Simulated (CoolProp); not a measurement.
Saturation properties of CF3OCH3 (HFE-143m) (Tc = 377.9 K, pc = 3.645 MPa, ω = 0.289).

Model: reference Helmholtz-energy equation of state, Akasaka 2012, in CoolProp.

| T (K) | p (MPa) | liquid density (kg/m³) | vapour density (kg/m³) | enthalpy of vaporisation (kJ/kg) |
|---|---|---|---|---|
| 257.4 | 0.1410 | 1215 | 7.026 | 209.1 |
| 263 | 0.1761 | 1199 | 8.680 | 205.3 |
| 268.7 | 0.2185 | 1183 | 10.66 | 201.2 |
| 274.4 | 0.2682 | 1166 | 12.99 | 197.0 |
| 280.1 | 0.3263 | 1149 | 15.70 | 192.7 |
| 285.8 | 0.3934 | 1132 | 18.85 | 188.2 |
| 291.4 | 0.4691 | 1114 | 22.42 | 183.7 |
| 297.1 | 0.5569 | 1095 | 26.61 | 178.8 |
| 302.8 | 0.6565 | 1076 | 31.42 | 173.7 |
| 308.5 | 0.7689 | 1056 | 36.96 | 168.4 |
| 314.2 | 0.8952 | 1035 | 43.31 | 162.8 |
| 319.8 | 1.034 | 1014 | 50.48 | 157.0 |
| 325.5 | 1.190 | 990.7 | 58.88 | 150.6 |
| 331.2 | 1.364 | 966.3 | 68.60 | 143.9 |
| 336.9 | 1.557 | 940.1 | 79.90 | 136.6 |

It boils at 249.6 K under 1 atm.
